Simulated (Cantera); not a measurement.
**Adiabatic ignition**

An adiabatic, constant-volume homogeneous reactor starts with 13.9 % C₂H₄, 18.1 % O₂, 68.1 % N₂, equivalence ratio 2.3, at 1325 K and 360 Torr.

Computed with Cantera and GRI-Mech 3.0 (53 species, 325 reactions). GRI-Mech 3.0 was tuned for natural gas; its chemistry of ethylene as a main component is partial and can be far from experiment.

```csv
t (s),T (K),P (bar),x C₂H₄,x O₂,x N₂O,x C₂H₆,x O
7.00e-6,1325,0.480,0.139,0.181,<1e-12,<1e-12,1.82e-11
1.46e-5,1325,0.480,0.139,0.181,<1e-12,<1e-12,6.20e-11
3.05e-5,1325,0.480,0.139,0.181,<1e-12,<1e-12,4.68e-10
6.37e-5,1325,0.480,0.139,0.181,<1e-12,2.40e-11,2.50e-8
0.000133,1971,0.772,0.0478,0.0883,2.71e-8,5.59e-5,0.000457
0.000277,2860,1.29,8.87e-11,1.85e-5,1.67e-7,<1e-12,0.000137
0.000579,2797,1.27,<1e-12,3.61e-5,3.74e-8,<1e-12,0.000265
0.00121,2788,1.27,<1e-12,4.03e-5,2.58e-8,<1e-12,0.000294
0.00252,2789,1.27,<1e-12,4.07e-5,2.25e-8,<1e-12,0.000297
0.00527,2789,1.27,<1e-12,4.08e-5,2.20e-8,<1e-12,0.000297
0.0110,2789,1.27,<1e-12,4.08e-5,2.20e-8,<1e-12,0.000297
0.0230,2789,1.27,<1e-12,4.08e-5,2.20e-8,<1e-12,0.000297
0.0479,2789,1.27,<1e-12,4.08e-5,2.20e-8,<1e-12,0.000297
0.100,2789,1.27,<1e-12,4.08e-5,2.20e-8,<1e-12,0.000297
```
x: mole fraction; the columns are a selection and need not sum to one.

```yaml
time_of_steepest_temperature_rise: 0.137 ms
temperature at 0.100 s: 2789 K
equilibrium_temperature: 2789 K
x(C₂H₄) at 0.100 s: <1e-12 (gas-phase equilibrium <1e-12)
x(O₂) at 0.100 s: 4.08e-5 (gas-phase equilibrium 4.08e-5)
x(N₂O) at 0.100 s: 2.20e-8 (gas-phase equilibrium 2.20e-8)
```
